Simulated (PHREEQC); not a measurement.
## Brackish or sea water

A made-up water analysis in mg/L, 25 °C, pH 6.63, pe 2.4:

| constituent | mg/L |
|---|---|
| Na | 3560 |
| K | 338 |
| Ca | 140 |
| Mg | 439 |
| Cl | 6500 |
| S(6) as SO4 | 920 |
| Alkalinity as HCO3 | 1.18 |
| N(-3) as NH4 | 19.1 |
| Ba | 2.75 |
| Br | 16.4 |
| Mn(2) | 5.33 |
| Sr | 3.95 |
| Li | 0.204 |

Valence states are taken as typed.

The numbers come from PHREEQC with the ion-association model, phreeqc.dat.

This is a speciation only: nothing precipitates in the calculation.

### Question
Estimate the activity of water, charge-balance error.

### Answer
activity of water 0.994; charge-balance error 1.3 %.

### Question
In which forms is C present?

### Answer
HCO3- 67 %, CO2 25 %, MgHCO3+ 4.4 %, NaHCO3 3.0 %, CaHCO3+ 0.8 % of the C.

Saturation is exceeded, for instance for Barite; the values hold only as long as no solid forms.
